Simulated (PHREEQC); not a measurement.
0.098 g of hydrous ferric oxide (600 m²/g; 0.2 weak and 0.005 strong sites per Fe, Dzombak-Morel constants, diffuse double layer) in 1 kg of water with 0.05 mol/kgw of an inert sodium salt and 0.00023 mol CdCl2, 3.3e-07 mol Ag2SO4 and 4e-07 mol ZnSO4, at 25 °C; the pH is set by adding NaOH or the inert anion's acid. Oxygen alone is held at its pressure in air (log pO2 = -0.68). No CO2 enters from the air. No solid was allowed to form.

Base run: PHREEQC, ion-association model, wateq4f.dat. Each further column changes one thing. The table gives S sorbed (%).

```csv
pH,base,no electrostatic term (-no_edl),background salt from 0.05 to 0.005 mol/kgw,oxide from 0.098 to 0.49 g/kgw,0.00014 mol/kgw CuSO4 added
3,99.3,0.0,100.0,99.9,53.7
3.38,99.2,0.0,100.0,99.8,53.6
3.75,99.0,0.0,100.0,99.8,52.8
4.5,97.5,0.0,99.8,99.5,47.7
4.88,94.9,0.0,99.5,99.0,42.4
5.25,89.0,0.0,98.6,97.6,36.1
5.62,76.0,0.0,95.5,94.1,30.6
6.38,26.1,0.0,59.3,63.9,24.7
6.75,10.3,0.0,28.5,35.9,22.0
7.12,4.3,0.0,12.7,16.2,17.4
7.5,2.3,0.0,6.7,6.4,10.6
8.25,0.7,0.0,1.8,0.5,1.6
8.62,0.3,0.0,0.8,0.1,0.5
9,0.1,0.0,0.3,0.0,0.2
```

The oxide is taken as insoluble; below pH 4 it would dissolve. In at least one series the solution becomes supersaturated in solids that the run did not let form, among them Cd(OH)2. The database's constant for dissolved Cu(OH)2 is higher than later reviews accept.
